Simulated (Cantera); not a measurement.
What does this Cantera script print?

```python
import numpy as np
import cantera as ct

gas_names = """
    C2H6 CH3 CH4 CCL4 CHCL3
""".split()
cond_names = """

""".split()


# ... load() reads the species with a 1 bar reference pressure and builds the phases ...
species = {s.name: s for s in load("nasa_gas.yaml", gas_names) + load("nasa_condensed.yaml", cond_names)}
# Each term lists the table entries of one substance; the one whose range holds T is used.
reactions = {
    'C2H6(g) = 2 CH3(g)':
        [(-1, ['C2H6']), (2, ['CH3'])],
    'CH4(g) + 3 CCl4(g) = 4 CHCl3(g)':
        [(-1, ['CH4']), (-3, ['CCL4']), (4, ['CHCL3'])],
}


def pick(names, T):
    return next(species[n] for n in names if species[n].thermo.min_temp <= T <= species[n].thermo.max_temp)


results = []
for label, terms in reactions.items():
    print(label)
    print("     T/K   dH/kJ  dS/(J/K)   dG/kJ   log10 K")
    for T in [300, 1025, 1125, 1225, 1325, 1425, 1525]:
        used = [(nu, pick(names, T)) for nu, names in terms]
        dH = sum(nu * s.thermo.h(T) for nu, s in used) / 1e6
        dS = sum(nu * s.thermo.s(T) for nu, s in used) / 1e3
        dG = dH - T * dS / 1e3
        logK = -dG * 1e6 / (ct.gas_constant * T * np.log(10))
        results.append((label, T, dH, dS, dG, logK, [s.name for _, s in used]))
        print(f"{T:8g} {dH:8.1f} {dS:8.1f} {dG:8.1f} {logK:8.2f}")
```

Result:

```
C2H6(g) = 2 CH3(g)
     T/K   dH/kJ  dS/(J/K)   dG/kJ   log10 K
     300    377.7    158.9    330.0   -57.46
    1025    382.2    170.5    207.5   -10.57
    1125    381.7    170.0    190.5    -8.84
    1225    381.0    169.4    173.5    -7.40
    1325    380.2    168.8    156.6    -6.17
    1425    379.4    168.2    139.7    -5.12
    1525    378.5    167.6    122.9    -4.21
CH4(g) + 3 CCl4(g) = 4 CHCl3(g)
     T/K   dH/kJ  dS/(J/K)   dG/kJ   log10 K
     300    -49.7     65.8    -69.5    12.10
    1025    -57.9     49.7   -108.8     5.55
    1125    -58.5     49.2   -113.8     5.28
    1225    -59.0     48.7   -118.7     5.06
    1325    -59.7     48.2   -123.5     4.87
    1425    -60.3     47.7   -128.3     4.70
    1525    -60.9     47.3   -133.0     4.56
```

Standard-state values (1 bar) from the NASA 1993 polynomials, evaluated with Cantera. Condensed species are held in their standard states even where they would react or evaporate.
